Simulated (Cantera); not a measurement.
Charge: 1 mol C2H5OH, 0.026 mol H2O, 37 mol N2, at 927 °C and 10.0 mbar.

These are equilibrium values from Cantera (NASA tables, ideal gas, pure condensed phases), not measurements of a reactor. Candidate condensed phases: C, C6H6, C7H8, C8H18, H2O; 136 gas species. Rates play no part.

Base state: N2 0.901, H2 0.0737, CO 0.0250, HCN 1.92e-5 (mole fractions); condensed: C(graphite).

### Question
What changes in the equilibrium state with this change: temperature from 927 °C to 1727 °C?

### Answer
```json
[
 {"species": "N2", "before": "0.901", "after": "0.897"},
 {"species": "H2", "before": "0.0737", "after": "0.0694"},
 {"species": "CO", "before": "0.0250", "after": "0.0249"},
 {"species": "H", "before": "5.36e-7", "after": "0.00428"},
 {"species": "C2H2 (acetylene)", "before": "7.57e-9", "after": "5.33e-5"},
 {"species": "HNC", "before": "9.59e-8", "after": "0.000209"},
 {"species": "C(graphite), mol", "before": "0.973", "after": "0.809"}
]
```
